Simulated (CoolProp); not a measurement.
The fluid at 293.15 K and 0.148 MPa is throttled through a valve to 0.0111 MPa with no heat exchange. The same conditions are run with several fluids, on thermodynamics alone (safety and materials aside).

Values from CoolProp's reference Helmholtz-energy equation of state of each fluid (the fluoroketone C6F12O (FK-5-1-12): McLinden 2015; cyclopentane: Gedanitz 2015; R113: Marx 1992; isopentane: Lemmon 2006; decamethyltetrasiloxane (MD2M): Thol 2017).

Problem. Rank the fluoroketone C6F12O (FK-5-1-12), cyclopentane, R113, isopentane, decamethyltetrasiloxane (MD2M) by temperature change (K), highest first.

Solution. decamethyltetrasiloxane (MD2M) (+0.1), the fluoroketone C6F12O (FK-5-1-12) (-22.2), cyclopentane (-25.0), R113 (-26.1), isopentane (-43.6)

| fluid | final phase | final density (kg/m³) |
|---|---|---|
| the fluoroketone C6F12O (FK-5-1-12) | two-phase, vapour fraction 0.238 | 6.61 |
| cyclopentane | two-phase, vapour fraction 0.102 | 3.44 |
| R113 | two-phase, vapour fraction 0.147 | 6.41 |
| isopentane | two-phase, vapour fraction 0.246 | 1.58 |
| decamethyltetrasiloxane (MD2M) | liquid | 854 |
